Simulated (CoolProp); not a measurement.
2000 sccm (0 °C, 1 atm) of nitrogen bubbles through liquid acetone at 289.8 K and leaves saturated at a total pressure of 0.15 MPa (ideal gas phase). Each further row changes one setting.

Computed with CoolProp (reference Helmholtz-energy equation of state, Lemmon 2006). It is a short technical equation, of lower accuracy than the large ones.

| case | vapour pressure (kPa) | mole fraction of vapour | delivery (mg/min) | delivery (sccm) | change of delivery for a bath 1 K warmer (%) |
|---|---|---|---|---|---|
| as stated | 21.2 | 0.141 | 852 | ? | 5.5 |
| bath temperature 294.8 K | 26.5 | ? | 1110 | 430 | 5.5 |
| total pressure 0.3 MPa | 21.2 | 0.0706 | 394 | 152 | ? |

Problem. Some entries are withheld; supply them.

Solution. 
- as stated, delivery (sccm): 329
- bath temperature 294.8 K, mole fraction of vapour: 0.177
- total pressure 0.3 MPa, change of delivery for a bath 1 K warmer (%): 5.1
